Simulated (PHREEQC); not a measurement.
Make-up at 50 °C: 0.062 mol CsOH, 0.00075 mol NiSO4, 0.013 mol Ba(NO3)2 and 0.067 mol SrCl2 per kg of water. Closed to the air; pH follows from the charge balance.

Computed with PHREEQC (ion-association model, wateq4f.dat).

Each row changes one thing in this solution. No solid was allowed to form.

```csv
case,pH,SrOH+ (mol/kgw),SrSO4 (mol/kgw),SO4-2 (mol/kgw),BaOH+ (mol/kgw),BaSO4 (mol/kgw),SI of Celestite (SrSO4)
as made,11.87,0.000966,0.000324,0.000316,0.000110,0.000110,+0.87
temperature from 50 to 25 °C,12.57,0.00478,0.000283,0.000338,?,0.000129,+0.82
CsOH replaced by CsCl at the same molality,6.36,3.04e-9,0.000324,0.000315,?,0.000109,+0.87
NiSO4 from 0.00075 to 0.0015 mol/kgw,11.85,?,0.000647,0.000634,?,0.000219,+1.17
Ba(NO3)2 from 0.013 to 0.0026 mol/kgw,11.87,0.000998,0.000380,0.000344,2.30e-5,2.60e-5,+0.94
Ba(NO3)2 replaced by Ba(OH)2 at the same molality,12.03,0.00138,0.000323,0.000317,0.000158,0.000110,+0.87
```

Complete the blanks.


- temperature from 50 to 25 °C, BaOH+ (mol/kgw): 0.000560
- CsOH replaced by CsCl at the same molality, BaOH+ (mol/kgw): 3.44e-10
- NiSO4 from 0.00075 to 0.0015 mol/kgw, SrOH+ (mol/kgw): 0.000927
- NiSO4 from 0.00075 to 0.0015 mol/kgw, BaOH+ (mol/kgw): 0.000106

Species that the database lacks are ignored. Some of these states are supersaturated (in Barite, Celestite, Ni(OH)2, for instance). In wateq4f.dat the enthalpy of Ni(OH)2 has the wrong sign, so its saturation index can't be trusted away from 25 °C. Away from 25 °C the constants follow the database's enthalpies or fits; those with neither stay at their 25 °C values.
